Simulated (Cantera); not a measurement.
Standard-state values (1 bar) from the NASA 1993 polynomials, evaluated with Cantera. Values are per mole of reaction as written; species without (g) are pure solids or liquids, kept so even where they would boil at 1 bar. VN, VO: taken at fixed stoichiometry.

N2(g) + 4 VO ⇌ V2O4 + 2 VN, with ΔH° = -134.4 kJ and ΔS° = -169.9 J/K at 300 K.

### Question
How far is the shortcut ΔG° ≈ ΔH°(300 K) − T·ΔS°(300 K) from the full temperature-dependent value at 1450, 1500, 1550, 1600, 1650 K?

### Answer
| T (K) | shortcut (kJ) | full (kJ) | difference (kJ) | difference in log10 K |
|---|---|---|---|---|
| 1450 | 112.0 | 88.5 | 23.4 | -0.84 |
| 1500 | 120.5 | 96.2 | 24.3 | -0.85 |
| 1550 | 129.0 | 103.9 | 25.1 | -0.85 |
| 1600 | 137.5 | 111.6 | 25.9 | -0.84 |
| 1650 | 146.0 | 119.4 | 26.6 | -0.84 |
The shortcut ignores the heat-capacity change of the reaction.
